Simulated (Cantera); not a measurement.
**Silicon oxide and oxynitride deposition: TEOS + O3 + H2**

Feed: 1 mol TEOS, 0.5 mol O3, 0.8 mol H2.

These are equilibrium values from Cantera (NASA tables, ideal gas, pure condensed phases), not measurements of a reactor. Candidate condensed phases: C, C6H6, C7H8, C8H18, H2O, Si, SiC, SiO2; 123 gas species. The feed counts by its element totals alone. The tables hold silica as quartz up to 1696 K and as liquid above; real silica turns to tridymite and cristobalite and melts near 1996 K. Equilibrium is a limit: real reactors are often held back by kinetics, nucleation or transport.

Question: Map the stable condensed phases over T = 723, 823, 923, 1023, 1123, 1223, 1323, 1423, 1523, 1623, 1723, 1823, 1923, 2023 K and P in Pa = 5, 26, 140, 710, 3700, 19000, 100000.

Answer: 
```
T in K \ P in Pa
              5     26    140    710   3700  19000 100000
   2023       A      B      B      B      B      B      B
   1923       B      B      B      B      B      B      B
   1823       B      B      B      B      B      B      B
   1723       B      B      B      B      B      B      B
   1623       B      B      B      B      B      B      C
   1523       B      B      B      B      B      C      C
   1423       B      B      B      B      C      C      C
   1323       B      B      B      C      C      C      C
   1223       B      B      C      C      C      C      C
   1123       C      C      C      C      C      C      C
   1023       C      C      C      C      C      C      C
    923       C      C      C      C      C      C      C
    823       C      C      C      C      C      C      C
    723       C      C      C      C      C      C      C
```
A: C; B: C + SiC; C: C + SiO2.
